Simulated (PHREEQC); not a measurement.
A solution holds 9.7 mmol/kgw H2S and 0.075 mmol/kgw FeCl2, at 25 °C. Closed to the air; pH follows from the charge balance.

All values are PHREEQC results (ion-association model, wateq4f.dat), not measurements.

Give the saturation index SI = log(IAP/K) of FeS(ppt) (FeS), Mackinawite (FeS), before anything precipitates. Which could form?

FeS(ppt) -0.81; Mackinawite -0.08. All of them are undersaturated. (pH 4.25.)
